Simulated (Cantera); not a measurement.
An isothermal, constant-pressure homogeneous reactor starts with CH4 : CO2 = 1 : 3.7 (molar parts), at 1823 K and 5.00 bar. Integrator tolerance rtol = 1e-08.

Model: GRI-Mech 3.0 (53 species, 325 reactions), integrated in Cantera.

Question: What does this change do: temperature 1823 to 1375 K?

Answer: 
```csv
quantity,before,after
x(CH4) at 20.0 s,1.44e-8 (gas-phase equilibrium 1.52e-8),0.0412 (gas-phase equilibrium 4.56e-6)
x(CO2) at 20.0 s,0.214 (gas-phase equilibrium 0.214),0.433 (gas-phase equilibrium 0.246)
x(OH) at 20.0 s,7.72e-6 (gas-phase equilibrium 7.72e-6),2.04e-8 (gas-phase equilibrium 1.16e-8)
x(H2O2) at 20.0 s,2.12e-11 (gas-phase equilibrium 2.12e-11),<1e-12 (gas-phase equilibrium <1e-12)
x(CO) at 20.0 s,0.487 (gas-phase equilibrium 0.487),0.266 (gas-phase equilibrium 0.456)
x(C2H) at 20.0 s,<1e-12 (gas-phase equilibrium <1e-12),1.81e-10 (gas-phase equilibrium <1e-12)
x(CH2O) at 20.0 s,1.11e-7 (gas-phase equilibrium 1.11e-7),1.31e-6 (gas-phase equilibrium 1.47e-7)
```
